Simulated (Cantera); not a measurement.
Input (Python, Cantera) and output of one run.

```python
import numpy as np
import cantera as ct

gas_names = """
    O2 H2O
""".split()
cond_names = """
    Fe(c) FeO(s) Fe2O3(s) Fe3O4(s)
""".split()


# ... load() reads the species with a 1 bar reference pressure and builds the phases ...
species = {s.name: s for s in load("nasa_gas.yaml", gas_names) + load("nasa_condensed.yaml", cond_names)}
T = 1525
g = {n: (s.thermo.h(T) - T * s.thermo.s(T)) / (ct.gas_constant * T * np.log(10)) for n, s in species.items()}
valid = cond_names  # the entries whose range holds T


def stable(la, lb):
    # potentials (over RT ln 10) of the two non-metals from log10 p(O2) and log10 p(H2O) in bar
    mu = {}
    mu["O"] = (g["O2"] + la) / 2
    mu["H"] = (g["H2O"] + lb - 1 * mu["O"]) / 2
    cost = {}
    for n in valid:
        c = species[n].composition
        cost[n] = (g[n] - sum(c.get(e, 0) * m for e, m in mu.items())) / c["Fe"]
    return min(cost, key=cost.get)


results = []
for lb in [1, -0.1, -1.1, -2.2, -3.3, -4.4, -5.4, -6.5, -7.6, -8.6, -9.7, -10.8, -11.9, -12.9, -14]:
    row = [stable(la, lb) for la in [-17, -15.8, -14.6, -13.4, -12.2, -11, -9.8, -8.6, -7.4, -6.2, -5, -3.8, -2.6, -1.4, -0.2, 1]]
    results.append(row)
    print(f"{lb:6.1f}  " + " ".join(f"{valid.index(n):x}" for n in row))
print("key: " + ", ".join(f"{i:x} {n}" for i, n in enumerate(valid)))
```

Output:

```
   1.0  0 0 0 0 0 1 1 1 3 3 3 3 3 2 2 2
  -0.1  0 0 0 0 0 1 1 1 3 3 3 3 3 2 2 2
  -1.1  0 0 0 0 0 1 1 1 3 3 3 3 3 2 2 2
  -2.2  0 0 0 0 0 1 1 1 3 3 3 3 3 2 2 2
  -3.3  0 0 0 0 0 1 1 1 3 3 3 3 3 2 2 2
  -4.4  0 0 0 0 0 1 1 1 3 3 3 3 3 2 2 2
  -5.4  0 0 0 0 0 1 1 1 3 3 3 3 3 2 2 2
  -6.5  0 0 0 0 0 1 1 1 3 3 3 3 3 2 2 2
  -7.6  0 0 0 0 0 1 1 1 3 3 3 3 3 2 2 2
  -8.6  0 0 0 0 0 1 1 1 3 3 3 3 3 2 2 2
  -9.7  0 0 0 0 0 1 1 1 3 3 3 3 3 2 2 2
 -10.8  0 0 0 0 0 1 1 1 3 3 3 3 3 2 2 2
 -11.9  0 0 0 0 0 1 1 1 3 3 3 3 3 2 2 2
 -12.9  0 0 0 0 0 1 1 1 3 3 3 3 3 2 2 2
 -14.0  0 0 0 0 0 1 1 1 3 3 3 3 3 2 2 2
key: 0 Fe(c), 1 FeO(s), 2 Fe2O3(s), 3 Fe3O4(s)
```

Standard-state values (1 bar) from the NASA 1993 polynomials, evaluated with Cantera. FeO: taken at fixed stoichiometry. Part of the grid cannot be reached: there another gas would pass 10 bar, or a non-metal would condense.
